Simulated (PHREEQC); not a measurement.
## Acid mine or pickling water (model solution)

Synthetic water in mg/kgw, 50 °C, pH 2.52:

```csv
constituent,mg/kgw
Na,1280
K,553
Ca,577
Mg,61.1
Cl,1200
S(6) as SO4,3510
Sr,13.5
Mn(2),2.41
```

Valence states are taken as typed.

All values are PHREEQC results (Pitzer model, pitzer.dat), not measurements.

This is a speciation only: nothing precipitates in the calculation.

### Question
What specific conductance does the model give?

### Answer
specific conductance 17900 µS/cm.

### Question
In which forms is S present?

### Answer
SO4-2 85 %, HSO4- 15 % of the S.

Saturation is exceeded, for instance for Celestite; the values hold only as long as no solid forms. Constants without temperature data keep their 25 °C values here.
